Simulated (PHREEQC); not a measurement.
Make-up at 25 °C: 0.052 mol/kgw ZnSO4, 0.0003 mol/kgw NaCl and 1.06e-05 mol/kgw FeSO4. Closed to the air; pH follows from the charge balance.

Equilibrium calculation in PHREEQC: ion-association model, phreeqc.dat.

Problem. Give the saturation index SI = log(IAP/K) of Melanterite (FeSO4:7H2O), Zn(OH)2(e) (Zn(OH)2), before anything precipitates. Which could form?

Solution. Melanterite -5.44; Zn(OH)2(e) -2.30. All of them are undersaturated. (pH 5.60.)

A positive SI says that a solid can form, not how fast.
